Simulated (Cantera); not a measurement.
An isothermal, constant-pressure homogeneous reactor starts with CH2O : O2 : N2 = 0.0052 : 0.0023 : 1 (molar parts), at 1025 K and 3.10 bar. Integrator tolerance rtol = 1e-08.

Detailed kinetics in Cantera: GRI-Mech 3.0 (53 species, 325 reactions).

What does this change do: temperature 1025 to 1600 K?


| quantity | before | after |
|---|---|---|
| x(CH2O) at 300 s | 1.15e-11 (gas-phase equilibrium 1.37e-11) | 1.03e-11 (gas-phase equilibrium 1.03e-11) |
| x(O2) at 300 s | 3.58e-12 (gas-phase equilibrium <1e-12) | 2.62e-11 (gas-phase equilibrium 2.62e-11) |
| x(CO2) at 300 s | 0.00109 (gas-phase equilibrium 0.00244) | 0.00160 (gas-phase equilibrium 0.00160) |
| x(H) at 300 s | 8.05e-10 (gas-phase equilibrium 1.37e-10) | 1.45e-6 (gas-phase equilibrium 1.45e-6) |
| x(H2O2) at 300 s | <1e-12 (gas-phase equilibrium <1e-12) | <1e-12 (gas-phase equilibrium <1e-12) |
| x(CH2CO) at 300 s | <1e-12 (gas-phase equilibrium <1e-12) | <1e-12 (gas-phase equilibrium <1e-12) |
| x(H2) at 300 s | 0.00169 (gas-phase equilibrium 0.00303) | 0.00219 (gas-phase equilibrium 0.00219) |

What does this change do: temperature 1025 to 1400 K?


| quantity | before | after |
|---|---|---|
| x(CH2O) at 300 s | 1.15e-11 (gas-phase equilibrium 1.37e-11) | 1.12e-11 (gas-phase equilibrium 1.12e-11) |
| x(O2) at 300 s | 3.58e-12 (gas-phase equilibrium <1e-12) | <1e-12 (gas-phase equilibrium <1e-12) |
| x(CO2) at 300 s | 0.00109 (gas-phase equilibrium 0.00244) | 0.00179 (gas-phase equilibrium 0.00179) |
| x(H) at 300 s | 8.05e-10 (gas-phase equilibrium 1.37e-10) | 1.36e-7 (gas-phase equilibrium 1.36e-7) |
| x(H2O2) at 300 s | <1e-12 (gas-phase equilibrium <1e-12) | <1e-12 (gas-phase equilibrium <1e-12) |
| x(CH2CO) at 300 s | <1e-12 (gas-phase equilibrium <1e-12) | <1e-12 (gas-phase equilibrium <1e-12) |
| x(H2) at 300 s | 0.00169 (gas-phase equilibrium 0.00303) | 0.00238 (gas-phase equilibrium 0.00238) |
